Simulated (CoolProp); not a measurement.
The fluid at 241.93 K and 0.687 MPa flows at 0.38 m/s in a round tube of 25 mm bore and 1.5 µm roughness, fully developed (64/Re and Nu = 3.66 if laminar; Colebrook and Gnielinski if turbulent). The same conditions are run with several fluids, on thermodynamics alone (safety and materials aside).

Values from CoolProp's reference Helmholtz-energy equation of state of each fluid (R1234yf: Lemmon 2022; CH2F2 (R32): Tillner-Roth 1997; R152A: Outcalt 1996; n-pentane: Thol 2019; n-octane: Beckmüller 2019).

Task: Rank R1234yf, CH2F2 (R32), R152A, n-pentane, n-octane by Reynolds number, highest first.

Result: CH2F2 (R32) (48200), R1234yf (40200), R152A (30000), n-pentane (20100), n-octane (5720)

```json
[
 {"fluid": "R1234yf", "Darcy friction factor": "0.0221", "pressure drop (Pa/m)": "81.2", "heat-transfer coefficient (W/(m² K))": "742", "mass flow (kg/h)": "853"},
 {"fluid": "CH2F2 (R32)", "Darcy friction factor": "0.0213", "pressure drop (Pa/m)": "71.0", "heat-transfer coefficient (W/(m² K))": "1320", "mass flow (kg/h)": "776"},
 {"fluid": "R152A", "Darcy friction factor": "0.0237", "pressure drop (Pa/m)": "70.2", "heat-transfer coefficient (W/(m² K))": "864", "mass flow (kg/h)": "690"},
 {"fluid": "n-pentane", "Darcy friction factor": "0.0260", "pressure drop (Pa/m)": "50.7", "heat-transfer coefficient (W/(m² K))": "694", "mass flow (kg/h)": "453"},
 {"fluid": "n-octane", "Darcy friction factor": "0.0361", "pressure drop (Pa/m)": "77.4", "heat-transfer coefficient (W/(m² K))": "364", "mass flow (kg/h)": "499"}
]
```

Transport values come from each fluid's own correlations; those of R1234yf, CH2F2 (R32), R152A, n-pentane are estimates that may be off by 10 % or more.
